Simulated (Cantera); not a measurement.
Standard-state values (1 bar) from the NASA 1993 polynomials, evaluated with Cantera. Values are per mole of reaction as written; species without (g) are pure solids or liquids, kept so even where they would boil at 1 bar.

4 NbO2(g) + O2(g) = 2 Nb2O5, with ΔH° = -2999.0 kJ and ΔS° = -1021.7 J/K at 300 K.

How far is the shortcut ΔG° ≈ ΔH°(300 K) − T·ΔS°(300 K) from the full temperature-dependent value at 950, 1100, 1250, 1400, 1550, 1700, 1850, 2000, 2150, 2300, 2450 K?


```csv
T (K),shortcut (kJ),full (kJ),difference (kJ),difference in log10 K,condensed phases
950,-2028.4,-2060.7,32.3,-1.78,Nb2O5(s)
1100,-1875.1,-1921.8,46.7,-2.22,Nb2O5(s)
1250,-1721.9,-1784.9,63.1,-2.63,Nb2O5(s)
1400,-1568.6,-1649.8,81.1,-3.03,Nb2O5(s)
1550,-1415.4,-1516.2,100.8,-3.40,Nb2O5(s)
1700,-1262.1,-1384.0,121.9,-3.75,Nb2O5(s)
1850,-1108.8,-1260.9,152.1,-4.29,Nb2O5(l)
2000,-955.6,-1150.2,194.6,-5.08,Nb2O5(l)
2150,-802.3,-1041.8,239.5,-5.82,Nb2O5(l)
2300,-649.1,-935.7,286.7,-6.51,Nb2O5(l)
2450,-495.8,-831.8,335.9,-7.16,Nb2O5(l)
```
The shortcut ignores heat capacities and the phase changes listed.
